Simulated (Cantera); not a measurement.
## Stirred combustor or abatement burner

A perfectly stirred reactor is fed with 2.39 % C2H6, 19.9 % O2, 77.7 % N2, at 11.0 bar; it is adiabatic with a 673 K inlet, and is followed from long to short residence time, starting on the burning branch (τ in s: 0.25, 0.065, 0.017, 0.0043, 0.0011, 0.00029, 7.4e-05, 1.9e-05, 4.9e-06).

Model: GRI-Mech 3.0 (53 species, 325 reactions), integrated in Cantera.

| τ (s) | T (K) | x C2H6 | x O2 | x H2 | x HCO | x NO | x CO2 | x C2H |
|---|---|---|---|---|---|---|---|---|
| 0.25 | 1627 | 4.96e-7 | 0.114 | 1.81e-6 | 3.43e-10 | 3.42e-6 | 0.0472 | 4.66e-11 |
| 0.065 | 1626 | 1.42e-6 | 0.114 | 4.04e-6 | 1.31e-9 | 2.71e-6 | 0.0471 | 1.40e-10 |
| 0.017 | 1623 | 3.88e-6 | 0.114 | 9.77e-6 | 5.05e-9 | 2.63e-6 | 0.0468 | 3.71e-10 |
| 0.0043 | 1616 | 1.09e-5 | 0.115 | 2.57e-5 | 2.08e-8 | 2.37e-6 | 0.0460 | 8.64e-10 |
| 0.0011 | 1594 | 3.44e-5 | 0.116 | 7.73e-5 | 8.82e-8 | 1.34e-6 | 0.0435 | 1.53e-9 |
| 0.00029 | 673 | 0.0239 | 0.199 | <1e-12 | <1e-12 | <1e-12 | <1e-12 | <1e-12 |
| 7.4e-5 | 673 | 0.0239 | 0.199 | <1e-12 | <1e-12 | <1e-12 | <1e-12 | <1e-12 |
| 1.9e-5 | 673 | 0.0239 | 0.199 | <1e-12 | <1e-12 | <1e-12 | <1e-12 | <1e-12 |
| 4.9e-6 | 673 | 0.0239 | 0.199 | <1e-12 | <1e-12 | <1e-12 | <1e-12 | <1e-12 |
x: mole fraction; the columns are a selection and need not sum to one.
